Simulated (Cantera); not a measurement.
Mixture: 8.00 % C₂H₄, 13.4 % O₂, 78.6 % N₂, equivalence ratio 1.8, at 5.00 bar, adiabatic and at constant volume. Ignition delay is the time to a rise of 400 K.

Model: GRI-Mech 3.0 (53 species, 325 reactions), integrated in Cantera. GRI-Mech 3.0 was tuned for natural gas; its chemistry of ethylene as a main component is partial and can be far from experiment.

Predict: delay at 1100 K; delay at 1300 K; delay at 1500 K; delay at 1700 K; delay at 1900 K; apparent activation energy between 1700 and 1900 K.


* **delay at 1100 K**: 15.6 ms
* **delay at 1300 K**: 87.0 µs
* **delay at 1500 K**: 8.70 µs
* **delay at 1700 K**: 3.71 µs
* **delay at 1900 K**: 2.15 µs
* **apparent activation energy between 1700 and 1900 K**: 73 kJ/mol
